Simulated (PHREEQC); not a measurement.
Part of a PHREEQC output (ion-association model, phreeqc.dat) (species under 1e-09 mol/kgw left out):

```
Initial solution 1.

-----------------------------Solution composition------------------------------

	Elements           Molality       Moles

	C(4)              2.700e-03   2.700e-03
	Cl                4.300e-05   4.300e-05
	F                 2.300e-02   2.300e-02
	K                 2.743e-03   2.743e-03
	Na                2.300e-02   2.300e-02

----------------------------Description of solution----------------------------

                                       pH  =   8.263      Charge balance
                                       pe  =   4.000
    Specific Conductance (µS/cm,  15°C)  = 1911
                        Density (g/cm³)  =   1.00032
                               Volume (L)  =   1.00092
                        Activity of water  =   0.999
                 Ionic strength (mol/kgw)  =   2.552e-02
                       Mass of water (kg)  =   1.000e+00
                 Total alkalinity (eq/kg)  =   2.700e-03
                       Total CO2 (mol/kg)  =   2.700e-03
                       Temperature (°C)  =  15.00
                  Electrical balance (eq)  =   3.258e-12
 Percent error, 100*(Cat-|An|)/(Cat+|An|)  =   0.00
                               Iterations  =   7
                                  Total H  = 1.110151e+02
                                  Total O  = 5.551429e+01

----------------------------Distribution of species----------------------------

                                               Log       Log       Log    mole V
   Species          Molality    Activity  Molality  Activity     Gamma  cm³/mol

   OH-             9.709e-07   8.307e-07    -6.013    -6.081    -0.068     -4.49
   H+              6.186e-09   5.456e-09    -8.209    -8.263    -0.055      0.00
   H2O             5.551e+01   9.991e-01     1.744    -0.000     0.000     18.03
C(4)          2.700e-03
   HCO3-           2.610e-03   2.260e-03    -2.583    -2.646    -0.063     23.95
   CO2             3.219e-05   3.238e-05    -4.492    -4.490     0.003     33.93
   CO3-2           2.747e-05   1.545e-05    -4.561    -4.811    -0.250     -5.95
   NaHCO3          2.631e-05   2.646e-05    -4.580    -4.577     0.003      1.80
   NaCO3-          3.894e-06   3.351e-06    -5.410    -5.475    -0.065     -1.98
Cl            4.300e-05
   Cl-             4.300e-05   3.686e-05    -4.367    -4.433    -0.067     17.79
F             2.300e-02
   F-              2.278e-02   1.949e-02    -1.642    -1.710    -0.068     -1.39
   NaF             2.189e-04   2.202e-04    -3.660    -3.657     0.003      6.83
   HF              1.329e-07   1.337e-07    -6.876    -6.874     0.003     11.97
   HF2-            1.062e-08   9.137e-09    -7.974    -8.039    -0.065     21.60
K             2.743e-03
   K+              2.743e-03   2.349e-03    -2.562    -2.629    -0.067      8.74
Na            2.300e-02
   Na+             2.275e-02   1.963e-02    -1.643    -1.707    -0.064     -1.90
   NaF             2.189e-04   2.202e-04    -3.660    -3.657     0.003      6.83
   NaHCO3          2.631e-05   2.646e-05    -4.580    -4.577     0.003      1.80
   NaCO3-          3.894e-06   3.351e-06    -5.410    -5.475    -0.065     -1.98

------------------------------Saturation indices-------------------------------

  Phase               SI** log IAP   log K(288 K,   1 atm)

  CO2(g)           -3.15     -4.49   -1.34  CO2
  H2(g)           -24.56    -27.63   -3.07  H2
  H2O(g)           -1.77     -0.00    1.77  H2O
  Halite           -7.70     -6.14    1.56  NaCl
  O2(g)           -37.64    -40.46   -2.81  O2
  Sylvite          -7.91     -7.06    0.85  KCl

**For a gas, SI = log10(fugacity). Fugacity = pressure * phi / 1 atm.
  For ideal gases, phi = 1.
```

### Question
What share of the C does its main species hold, and what mean charge does dissolved C carry?

### Answer
HCO3- holds 97 % of the C; over all its species the charge per C is -0.99.

Precipitation was switched off in this run. Complexes and solids missing from the database can't appear. Rows of some solids may be left out of the saturation table. The pe isn't typed and stays at its default of 4, so the indices of metals, sulfur and redox gases mean little. Solids whose constants lack an enthalpy keep their 25 °C log K in the table.
